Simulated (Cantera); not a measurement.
Thermodynamics of silicon oxide and oxynitride deposition, feed TEOS + CO2

Charge: 1 mol TEOS, 0.15 mol CO2.

Cantera equilibrium calculation (NASA polynomials, part measured and part estimated; ideal gas, pure solids and liquids). Candidate condensed phases: C, C6H6, C7H8, C8H18, H2O, Si, SiC, SiO2; 123 gas species. The feed counts by its element totals alone. Mutual solubility and eutectic melting of coexisting phases are not modelled. The tables hold silica as quartz up to 1696 K and as liquid above; real silica turns to tridymite and cristobalite and melts near 1996 K. Rates play no part.

### Question
Map the stable condensed phases over T = 1075, 1100, 1125, 1150, 1175, 1200, 1225, 1250, 1275, 1300 K and P in Pa = 5, 26, 140, 710, 3700, 19000, 100000.

### Answer
```
T in K \ P in Pa
              5     26    140    710   3700  19000 100000
   1300       A      A      A      B      B      B      B
   1275       A      A      C      B      B      B      B
   1250       A      A      B      B      B      B      B
   1225       A      A      B      B      B      B      B
   1200       A      C      B      B      B      B      B
   1175       A      B      B      B      B      B      B
   1150       C      B      B      B      B      B      B
   1125       B      B      B      B      B      B      B
   1100       B      B      B      B      B      B      B
   1075       B      B      B      B      B      B      B
```
A: C + SiC; B: C + SiO2; C: C + SiC + SiO2.
